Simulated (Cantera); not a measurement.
Cantera with NASA thermochemical tables; ideal gases at 1 bar, condensed phases pure. Values are per mole of reaction as written; species without (g) are pure solids or liquids, kept so even where they would boil at 1 bar.

### Question
Between 300 and 1473 K, where is each reaction favourable under standard conditions?
- O3(g) + 6 CrN ⇌ 3 N2O(g) + 6 Cr

### Answer
- O3(g) + 6 CrN ⇌ 3 N2O(g) + 6 Cr: ΔG° is 705 kJ at 300 K and 362 kJ at 1473 K; it stays positive (K < 1). ΔH° is 780 kJ and ΔS° 283 J/K at 1473 K.
